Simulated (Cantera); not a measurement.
An adiabatic, constant-pressure homogeneous reactor starts with 4.46 % C2H4, 8.93 % O2, 86.6 % N2, at 975 K and 680000 Pa.

Computed with Cantera and GRI-Mech 3.0 (53 species, 325 reactions). GRI-Mech 3.0 was tuned for natural gas; its chemistry of ethylene as a main component is partial and can be far from experiment. Below about 1000 K GRI-Mech 3.0 lacks low-temperature oxidation paths.

Problem. Predict: time of steepest temperature rise; temperature at 4.00 s; equilibrium temperature; x(O2) at 4.00 s; x(HCN) at 4.00 s.

Solution. 
```json
{
  "time_of_steepest_temperature_rise": "0.437 s",
  "temperature at 4.00 s": "1907 K",
  "equilibrium_temperature": "1907 K",
  "x(O2) at 4.00 s": "1.20e-8 (gas-phase equilibrium 1.20e-8)",
  "x(HCN) at 4.00 s": "7.36e-8 (gas-phase equilibrium 6.49e-8)"
}
```
